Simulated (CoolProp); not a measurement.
The fluid at 298.15 K and 3.86 MPa (liquid) is heated at constant pressure to 465.2 K. The same conditions are run with several fluids, on thermodynamics alone (safety and materials aside).

Model: reference Helmholtz-energy equation of state of each fluid (methanol: de Reuck 1993; dodecamethylpentasiloxane (MD3M): Thol 2019; propane: Lemmon 2009; n-dodecane: Lemmon 2004), in CoolProp.

### Question
Rank methanol, dodecamethylpentasiloxane (MD3M), propane, n-dodecane by heat (kJ/kg), highest first.

### Answer
propane (660), methanol (561), n-dodecane (421), dodecamethylpentasiloxane (MD3M) (315)

| fluid | final phase | final density (kg/m³) |
|---|---|---|
| methanol | liquid | 571 |
| dodecamethylpentasiloxane (MD3M) | liquid | 716 |
| propane | gas | 51.8 |
| n-dodecane | liquid | 624 |
